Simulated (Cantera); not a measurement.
Standard-state values (1 bar) from the NASA 1993 polynomials, evaluated with Cantera. Values are per mole of reaction as written; species without (g) are pure solids or liquids, kept so even where they would boil at 1 bar.

Task: Between 300 and 998 K, where is each reaction favourable under standard conditions?
- 2 HCl(g) + Mg + O2(g) = 2 Cl(g) + Mg(OH)2
- MgCl2(g) + 2 H2O2(g) = Mg(OH)2 + 2 O(g) + 2 HCl(g)

Result: 
- 2 HCl(g) + Mg + O2(g) = 2 Cl(g) + Mg(OH)2: ΔG° is -432 kJ at 300 K and -291 kJ at 998 K; it stays negative (K > 1). ΔH° is -487 kJ and ΔS° -196 J/K at 998 K.
- MgCl2(g) + 2 H2O2(g) = Mg(OH)2 + 2 O(g) + 2 HCl(g): ΔG° is 50 kJ at 300 K and 21 kJ at 998 K; it stays positive (K < 1). ΔH° is 80 kJ and ΔS° 59 J/K at 998 K.
